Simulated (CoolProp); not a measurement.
Vapour pressure (kPa) of CF3OCH3 (HFE-143m): the reference equation beside estimates from Tc = 377.9 K, pc = 3645 kPa, ω = 0.289. Clausius-Clapeyron is anchored at 307.1 K with a constant enthalpy of vaporisation of 16.98 kJ/mol.

Values from CoolProp's reference Helmholtz-energy equation of state, Akasaka 2012.

| T (K) | reference | Lee-Kesler | Clausius-Clapeyron | van der Waals | Redlich-Kwong | Soave-Redlich-Kwong | Peng-Robinson |
|---|---|---|---|---|---|---|---|
| 291.3 | 467.6 | 471.6 | 516.0 | 1174 | 684.0 | 472.5 | 467.2 |
| 296.6 | 548.7 | 553.4 | 584.8 | 1278 | 781.0 | 555.2 | 548.4 |
| 301.9 | 639.9 | 645.4 | 660.0 | 1388 | 887.3 | 648.3 | 640.0 |
| 307.1 | 740.1 | 746.2 | 740.1 | 1502 | 1001 | 750.7 | 740.7 |
| 312.4 | 853.7 | 860.4 | 828.5 | 1623 | 1126 | 866.9 | 855.2 |
| 317.7 | 980.0 | 987.1 | 923.9 | 1751 | 1262 | 996.0 | 982.6 |
| 323 | 1120 | 1127 | 1027 | 1884 | 1409 | 1139 | 1124 |
| 328.3 | 1274 | 1281 | 1137 | 2024 | 1567 | 1296 | 1279 |
| 333.5 | 1440 | 1447 | 1253 | 2167 | 1733 | 1466 | 1448 |

Absolute difference from the reference over all 9 rows, mean and median: Lee-Kesler 0.7 and 0.8 %, Clausius-Clapeyron 6.8 and 6.6 %, van der Waals 94.5 and 90.1 %, Redlich-Kwong 32.5 and 31.9 %, Soave-Redlich-Kwong 1.5 and 1.5 %, Peng-Robinson 0.2 and 0.2 %.
